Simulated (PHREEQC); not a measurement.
Part of a PHREEQC output (ion-association model, wateq4f.dat) (species under 1e-09 mol/kgw left out):

```
Initial solution 1.

-----------------------------Solution composition------------------------------

	Elements           Molality       Moles

	As(5)             2.100e-04   2.100e-04
	Cl                5.500e-05   5.500e-05
	F                 3.679e-01   3.679e-01
	N(-3)             1.220e-01   1.220e-01
	Si                6.100e-02   6.100e-02

----------------------------Description of solution----------------------------

                                       pH  =   2.936      Charge balance
                                       pe  =   4.000
                        Activity of water  =   0.997
                 Ionic strength (mol/kgw)  =   1.840e-01
                       Mass of water (kg)  =   1.000e+00
                 Total alkalinity (eq/kg)  =  -2.462e-01
                       Temperature (°C)  =  25.00
                  Electrical balance (eq)  =   3.004e-13
 Percent error, 100*(Cat-|An|)/(Cat+|An|)  =   0.00
                               Iterations  =  10
                                  Total H  = 1.115069e+02
                                  Total O  = 5.550899e+01

----------------------------Distribution of species----------------------------

                                               Log       Log       Log    mole V
   Species          Molality    Activity  Molality  Activity     Gamma  cm³/mol

   H+              1.447e-03   1.159e-03    -2.840    -2.936    -0.096      0.00
   H2O             5.551e+01   9.968e-01     1.744    -0.001     0.000     18.07
As(5)         2.100e-04
   H2AsO4-         1.800e-04   1.350e-04    -3.745    -3.870    -0.125     (0)
   H3AsO4          2.993e-05   3.122e-05    -4.524    -4.506     0.018     (0)
   HAsO4-2         2.548e-08   8.061e-09    -7.594    -8.094    -0.500     (0)
Cl            5.500e-05
   Cl-             5.500e-05   3.950e-05    -4.260    -4.403    -0.144     (0)
F             3.679e-01
   SiF6-2          6.052e-02   1.856e-02    -1.218    -1.731    -0.513     (0)
   HF              2.564e-03   2.675e-03    -2.591    -2.573     0.018     (0)
   F-              2.157e-03   1.539e-03    -2.666    -2.813    -0.147     (0)
   HF2-            2.214e-05   1.580e-05    -4.655    -4.801    -0.147     (0)
   H2F2            1.788e-05   1.865e-05    -4.748    -4.729     0.018     (0)
N(-3)         1.220e-01
   NH4+            1.220e-01   9.150e-02    -0.914    -1.039    -0.125     (0)
   NH3             4.499e-08   4.499e-08    -7.347    -7.347     0.000     (0)
Si            6.100e-02
   SiF6-2          6.052e-02   1.856e-02    -1.218    -1.731    -0.513     (0)
   H4SiO4          4.835e-04   5.045e-04    -3.316    -3.297     0.018     (0)

------------------------------Saturation indices-------------------------------

  Phase               SI** log IAP   log K(298 K,   1 atm)

  As2O5(cr)       -17.23     -9.01    8.23  As2O5
  Chalcedony        0.26     -3.29   -3.55  SiO2
  Cristobalite      0.29     -3.29   -3.59  SiO2
  H2(g)           -13.87    -17.02   -3.15  H2
  H2O(g)           -1.51     -0.00    1.51  H2O
  NH3(g)           -9.12     -7.35    1.77  NH3
  O2(g)           -55.45    -58.34   -2.89  O2
  Quartz            0.69     -3.29   -3.98  SiO2
  Silicagel        -0.28     -3.29   -3.02  SiO2
  SiO2(a)          -0.58     -3.29   -2.71  SiO2

**For a gas, SI = log10(fugacity). Fugacity = pressure * phi / 1 atm.
  For ideal gases, phi = 1.
```

**Question.** What share of the As does its main species hold, and what mean charge does dissolved As carry?

**Answer.** H2AsO4- holds 86 % of the As; over all its species the charge per As is -0.86.

Precipitation was switched off in this run. Saturation is exceeded, for instance for Quartz (slow to form), Chalcedony (slow to form); the values hold only as long as no solid forms. SiF6-2 is the database's only silicon fluoride. Rows of some solids may be left out of the saturation table. The pe isn't typed and stays at its default of 4, so the indices of metals, sulfur and redox gases mean little.
